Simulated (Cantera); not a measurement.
Charge: 1 mol Fe, 2.2 mol NH3, 1.2 mol CO, at 1623 K.

Method: chemical equilibrium by Gibbs-energy minimisation in Cantera with the NASA 1993 tables (ideal gas, pure condensed phases). Candidate condensed phases: C, C6H6, C7H8, C8H18, Fe, Fe(CO)5, FeO, Fe(OH)2, Fe(OH)3, Fe2O3, Fe3O4, H2O; 140 gas species. Rates play no part.

Question: At 48.0 Pa, list the 4 most abundant gas species with their mole fractions, and the condensed phases.

Answer: H2 0.585, CO 0.213, N2 0.196, Fe 0.00348. Condensed: Fe(γ).
